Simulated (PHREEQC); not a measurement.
**Hard or scaling water: speciation**

Dissolve 0.00096 mol BaCl2, 4.3e-05 mol Na2CO3 and 2.4e-05 mol H4SiO4 per kg of water at 25 °C. Closed to the air; pH follows from the charge balance.

The numbers come from PHREEQC with the ion-association model, phreeqc.dat.

Problem. Give the saturation index SI = log(IAP/K) of SiO2(a) (SiO2), Quartz (SiO2), Chalcedony (SiO2), before anything precipitates. Which could form?

Solution. SiO2(a) -2.06; Quartz -0.79; Chalcedony -1.22. All of them are undersaturated. (pH 9.43.)

A positive SI says that a solid can form, not how fast.
